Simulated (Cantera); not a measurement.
Input (Python, Cantera):

```python
import numpy as np
import cantera as ct

gas = ct.Solution("gri30.yaml")
gas.TPX = 473, 101325, {'CH3OH': 1, 'O2': 1.5, 'N2': 5.64}
inlet = ct.Reservoir(gas, clone=True)
gas.equilibrate("HP")  # start burning
reactor = ct.IdealGasConstPressureReactor(gas, energy="on", clone=False)
exhaust = ct.Reservoir(gas, clone=True)
tau = [0.071, 0.03, 0.012, 0.0052, 0.0022, 0.00091, 0.00038, 0.00016, 6.6e-05, 2.8e-05][0]
for a, b in ((inlet, reactor), (reactor, exhaust)):
    ct.MassFlowController(a, b, mdot=lambda t: reactor.mass / tau)
net = ct.ReactorNet([reactor])
show = ['CH3OH', 'O2', 'CH2CO', 'H2O2', 'CH2', 'HO2']

rows = []
print(f"{'tau/s':>10s}{'T/K':>9s}" + "".join(f"{s:>11s}" for s in show))
for tau in [0.071, 0.03, 0.012, 0.0052, 0.0022, 0.00091, 0.00038, 0.00016, 6.6e-05, 2.8e-05]:
    net.initial_time = 0.0
    net.advance(30 * tau)
    before = gas.X
    net.advance(40 * tau)
    drift = np.max(np.abs(gas.X - before) / (gas.X + 1e-9))
    rows.append([gas.T, *gas[show].X, drift])
    print(f"{tau:10.3e}{gas.T:9.1f}" + "".join(f"{x:11.3e}" for x in gas[show].X))
```

Output:

```
     tau/s      T/K      CH3OH         O2      CH2CO       H2O2        CH2        HO2
 7.100e-02   2280.2  1.004e-06  8.723e-03  1.709e-10  9.587e-08  2.716e-08  1.224e-06
 3.000e-02   2259.8  2.070e-06  1.004e-02  3.289e-10  1.078e-07  4.792e-08  1.496e-06
 1.200e-02   2222.5  4.189e-06  1.210e-02  6.360e-10  1.302e-07  8.130e-08  2.056e-06
 5.200e-03   2174.1  7.672e-06  1.451e-02  1.270e-09  1.640e-07  1.409e-07  3.003e-06
 2.200e-03   2112.8  1.427e-05  1.734e-02  3.073e-09  2.165e-07  2.866e-07  4.677e-06
 9.100e-04   2043.2  2.793e-05  2.043e-02  8.947e-09  2.932e-07  6.488e-07  7.512e-06
 3.800e-04   1973.3  5.811e-05  2.371e-02  3.009e-08  3.975e-07  1.481e-06  1.232e-05
 1.600e-04   1904.3  1.341e-04  2.787e-02  1.240e-07  5.434e-07  3.364e-06  2.250e-05
 6.600e-05   1814.5  4.178e-04  3.648e-02  8.178e-07  8.754e-07  8.010e-06  6.461e-05
 2.800e-05    473.0  1.229e-01  1.843e-01 -3.588e-19 -4.208e-17  2.233e-32 -3.567e-17
```

Detailed kinetics in Cantera: GRI-Mech 3.0 (53 species, 325 reactions). GRI-Mech 3.0 was tuned for natural gas; its chemistry of methanol as a main component is partial and can be far from experiment.
